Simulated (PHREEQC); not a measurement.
A made-up water analysis in mg/L, 25 °C, pH 6.75, pe 0.2:

| constituent | mg/L |
|---|---|
| Na | 5650 |
| K | 79.6 |
| Ca | 474 |
| Mg | 161 |
| Cl | 9980 |
| S(6) as SO4 | 696 |
| Alkalinity as HCO3 | 0.000307 |
| Li | 1.82 |
| Ba | 2.75 |

Valence states are taken as typed.

The numbers come from PHREEQC with the ion-association model, phreeqc.dat.

Question: Give the saturation index SI = log(IAP/K) of Gypsum (CaSO4:2H2O), Halite (NaCl), before anything precipitates. Which could form?

Answer: Gypsum -0.85; Halite -3.02. All of them are undersaturated.
